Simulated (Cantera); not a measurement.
Charge: 1 mol Si, 0.38 mol NH3, 12 mol CO, held at 2.00 mbar.

Cantera equilibrium calculation (NASA polynomials, part measured and part estimated; ideal gas, pure solids and liquids). Candidate condensed phases: C, C6H6, C7H8, C8H18, H2O, Si, SiC, SiO2, Si2N2O, Si3N4; 151 gas species. Mutual solubility and eutectic melting of coexisting phases are not modelled. The tables hold silica as quartz up to 1696 K and as liquid above; real silica turns to tridymite and cristobalite and melts near 1996 K. The numbers say what is thermodynamically allowed, not how fast it happens.

At 1075 °C, list the 5 most abundant gas species with their mole fractions, and the condensed phases.

CO 0.944, H2 0.0515, N2 0.00431, SiO 0.000575, H 1.17e-5. Condensed: C(graphite) + SiO2(β-quartz) + Si2N2O(s).
